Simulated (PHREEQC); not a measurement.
Predominance of Mn at 25 °C: total Mn 1e-07 mol/kgw, S(6) 0.0083, F 0.00054, in an inert sodium salt; pH is set by adding NaOH or an inert acid, and the ionic strength runs from 0.035 to 0.17 mol/kgw over the map. No CO2 enters from the air. The second axis is pe, inside the stability field of water, with full redox equilibrium; S(-2) is shut off. Only these solids could form: Pyrochroite, Pyrolusite, Manganite, Hausmannite, Bixbyite.  Each point names the form that holds most of the Mn.

Model: ion-association model, wateq4f.dat, run in PHREEQC.

**Question.** At pe = -4, how does the predominant form change with pH (grid from 5 to 13, step 1)?

**Answer.** Mn+2 at pH 5 to 10; MnOH+ at pH 11; Hausmannite (solid) at pH 12 to 13.

**Question.** At pe = 9.5, how does the predominant form change with pH (grid from 1 to 10, step 1)?

**Answer.** Mn+2 at pH 1 to 7; Pyrolusite (solid) at pH 8 to 10.

Phases and species missing from the database can't appear, and slow reactions may keep a real system off this map.
